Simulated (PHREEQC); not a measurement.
Make-up at 25 °C: 0.0019 mol/kgw HF, 0.017 mol/kgw NH4HF2, 0.0052 mol/kgw H2SiF6 and 3.7e-05 mol/kgw H2SO4. Closed to the air; pH follows from the charge balance.

Equilibrium calculation in PHREEQC: ion-association model, phreeqc.dat.

Give the saturation index SI = log(IAP/K) of Chalcedony (SiO2), Quartz (SiO2), before anything precipitates. Which could form?

Chalcedony -5.84; Quartz -5.41. All of them are undersaturated. (pH 2.62.)

SiF6-2 is the database's only silicon fluoride.
